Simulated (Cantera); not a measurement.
A perfectly stirred reactor is fed with C2H6 : O2 : N2 = 1 : 4.55 : 17.1 (molar parts), at 10.0 bar; it is adiabatic with a 725 K inlet, and is followed from long to short residence time, starting on the burning branch (τ in s: 0.36, 0.088, 0.022, 0.0052, 0.0013, 0.00031, 7.6e-05, 1.8e-05, 4.5e-06).

Detailed kinetics in Cantera: GRI-Mech 3.0 (53 species, 325 reactions).

**Question.** What does this change do: O2 4.55 to 6.5 parts?

**Answer.** 
| quantity | before | after |
|---|---|---|
| blow-out, bracketed by the residence times tried | burning at 18.0 µs, out at 4.50 µs | burning at 18.0 µs, out at 4.50 µs |
| x(C2H6) at τ = 0.360 s | 8.42e-9 | 1.18e-8 |
| x(O2) at τ = 0.360 s | 0.0422 | 0.115 |
| x(OH) at τ = 0.360 s | 0.00307 | 0.00255 |
| x(H2O) at τ = 0.360 s | 0.127 | 0.118 |
| x(N2O) at τ = 0.360 s | 1.15e-6 | 1.40e-6 |
| x(C2H6) at τ = 1.30 ms | 1.99e-6 | 2.65e-6 |
| x(O2) at τ = 1.30 ms | 0.0457 | 0.119 |
| x(OH) at τ = 1.30 ms | 0.00390 | 0.00328 |
| x(H2O) at τ = 1.30 ms | 0.126 | 0.117 |
| x(N2O) at τ = 1.30 ms | 1.50e-6 | 1.94e-6 |
